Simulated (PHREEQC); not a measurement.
A made-up water analysis in mg/kgw, 50 °C, pH 6.3: Na 8200; K 1800; Ca 430; Mg 612; Cl 9950; S(6) as SO4 8940; Alkalinity as HCO3 0.0788; Ba 2.75; Sr 134; Si as SiO2 90.1.

Cl is adjusted to close the charge balance.
Valence states are taken as typed.

The numbers come from PHREEQC with the Pitzer model, pitzer.dat.

Each row changes one thing in this solution. This is a speciation only: nothing precipitates in the calculation.

```json
[
 {"case": "as made", "ionic strength (mol/kgw)": "0.608", "H3SiO4- (mol/kgw)": "1.93e-6", "HSO4- (mol/kgw)": "1.57e-6", "HCO3- (mol/kgw)": "1.37e-6", "CO2 (mol/kgw)": "7.29e-7", "MgOH+ (mol/kgw)": "1.32e-7", "SI of SiO2(a) (SiO2)": "-0.33", "SI of Celestite (SrSO4)": "+1.15"},
 {"case": "temperature from 50 to 65 °C at the same typed pH", "ionic strength (mol/kgw)": "0.608", "H3SiO4- (mol/kgw)": "2.76e-6", "HSO4- (mol/kgw)": "2.40e-6", "HCO3- (mol/kgw)": "9.14e-7", "CO2 (mol/kgw)": "4.86e-7", "MgOH+ (mol/kgw)": "3.56e-7", "SI of SiO2(a) (SiO2)": "-0.43", "SI of Celestite (SrSO4)": "+1.19"},
 {"case": "K from 1800 to 5400 mg/kgw", "ionic strength (mol/kgw)": "0.700", "H3SiO4- (mol/kgw)": "2.00e-6", "HSO4- (mol/kgw)": "1.46e-6", "HCO3- (mol/kgw)": "1.19e-6", "CO2 (mol/kgw)": "6.17e-7", "MgOH+ (mol/kgw)": "1.26e-7", "SI of SiO2(a) (SiO2)": "-0.33", "SI of Celestite (SrSO4)": "+1.10"}
]
```

Some of these states are supersaturated (in Barite, Celestite, for instance). At this temperature some constants are extrapolated from 25 °C, and those without enthalpy data are left unchanged.
